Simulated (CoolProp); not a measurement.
A single-stage vapour-compression cycle with the fluid: evaporating at 230.15 K (dew point), condensing at 294.15 K (bubble point), superheat 10 K, subcooling 8 K, compressor efficiency 0.8, no pressure losses. The same conditions are run with several fluids, on thermodynamics alone (safety and materials aside).

Values from CoolProp's reference Helmholtz-energy equation of state of each fluid (R22: Kamei 1995; R143a: Lemmon and Jacobsen 2000; R124: de Vries 1995; isobutane: Bücker 2006; R1234yf: Lemmon 2022; CH3F (R41): Lemmon 2006).

Rank R22, R143a, R124, isobutane, R1234yf, CH3F (R41) by cooling COP, highest first.

isobutane (2.35), R124 (2.33), R22 (2.29), R1234yf (2.24), R143a (2.21), CH3F (R41) (1.99)

```tsv
fluid	pressure ratio	discharge temperature (K)	refrigerating effect (kJ/kg)	volumetric capacity (kJ/m³)
R22	10.2	367.4	177	722
R143a	9.20	330.2	152	827
R124	15.1	323.5	127	196
isobutane	12.7	321.0	281	204
R1234yf	11.4	315.3	125	393
CH3F (R41)	6.79	392.9	311	3010
```
